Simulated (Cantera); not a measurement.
A closed system holds: 1 mol SrF2, 0.81 mol O2, 22 mol H2, 0.12 mol H2O, equilibrated at 1550 K.

Cantera equilibrium calculation (NASA polynomials, part measured and part estimated; ideal gas, pure solids and liquids). Candidate condensed phases: H2O, Sr, SrF2, SrO, Sr(OH)2; 28 gas species. Mutual solubility and eutectic melting of coexisting phases are not modelled. Kinetics and transport are ignored.

log p: log10 of the partial pressure in bar; n: condensed amount in mol.

```tsv
P (Pa)	log p H2	log p H2O	log p HF	log p H	log p SrF	log p SrF2	n SrO(s)	n SrF2(s)
0.100	-6.08	-7.29	-7.21	-7.54	-8.00	-8.20	…	0
1.60	-4.86	-6.16	-5.98	-6.93	-7.29	-6.87	0.723	0
25	-3.66	-4.98	-4.77	-6.33	-6.66	-5.64	0.769	0
400	-2.44	-3.61	-3.90	-5.72	-6.56	-5.27	…	0.617
6300	-1.24	-2.33	-3.26	-5.12	-6.59	-5.27	…	0.902
100000	-0.04	-1.11	-2.65	-4.52	-6.60	-5.27	…	0.975
```

Fill in the missing entries.


- 0.100, n SrO(s): 0.519
- 400, n SrO(s): 0.351
- 6300, n SrO(s): 0.0958
- 100000, n SrO(s): 0.0245
